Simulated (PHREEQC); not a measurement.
PHREEQC input (ion-association model, wateq4f.dat):

```
SOLUTION 1
  temp 25
  units mmol/kgw
  pH 7 charge
  Ca 19
  I 1.3
  K 1.3
END
```

Output (species under 1e-08 mol/kgw left out):

```
Initial solution 1.

-----------------------------Solution composition------------------------------

	Elements           Molality       Moles

	Ca                1.900e-02   1.900e-02
	I                 1.300e-03   1.300e-03
	K                 1.300e-03   1.300e-03

----------------------------Description of solution----------------------------

                                       pH  =  12.441      Charge balance
                                       pe  =   4.000
                        Activity of water  =   0.999
                 Ionic strength (mol/kgw)  =   5.047e-02
                       Mass of water (kg)  =   1.000e+00
                 Total alkalinity (eq/kg)  =   3.800e-02
                       Temperature (°C)  =  25.00
                  Electrical balance (eq)  =  -3.309e-10
 Percent error, 100*(Cat-|An|)/(Cat+|An|)  =  -0.00
                               Iterations  =   6
                                  Total H  = 1.110504e+02
                                  Total O  = 5.554422e+01

----------------------------Distribution of species----------------------------

                                               Log       Log       Log    mole V
   Species          Molality    Activity  Molality  Activity     Gamma  cm³/mol

   OH-             3.409e-02   2.764e-02    -1.467    -1.558    -0.091     (0)
   H2O             5.551e+01   9.991e-01     1.744    -0.000     0.000     18.07
Ca            1.900e-02
   Ca+2            1.509e-02   7.114e-03    -1.821    -2.148    -0.326     (0)
   CaOH+           3.914e-03   3.260e-03    -2.407    -2.487    -0.079     (0)
I             1.300e-03
   I-              1.300e-03   1.067e-03    -2.886    -2.972    -0.086     (0)
K             1.300e-03
   K+              1.300e-03   1.056e-03    -2.886    -2.976    -0.090     (0)

------------------------------Saturation indices-------------------------------

  Phase               SI** log IAP   log K(298 K,   1 atm)

  H2(g)           -32.88    -36.03   -3.15  H2
  H2O(g)           -1.51     -0.00    1.51  H2O
  O2(g)           -17.42    -20.31   -2.89  O2
  Portlandite      -0.07     22.73   22.80  Ca(OH)2

**For a gas, SI = log10(fugacity). Fugacity = pressure * phi / 1 atm.
  For ideal gases, phi = 1.
```

Precipitation was switched off in this run. Rows of some solids may be left out of the saturation table. The pe isn't typed and stays at its default of 4, so the indices of metals, sulfur and redox gases mean little.
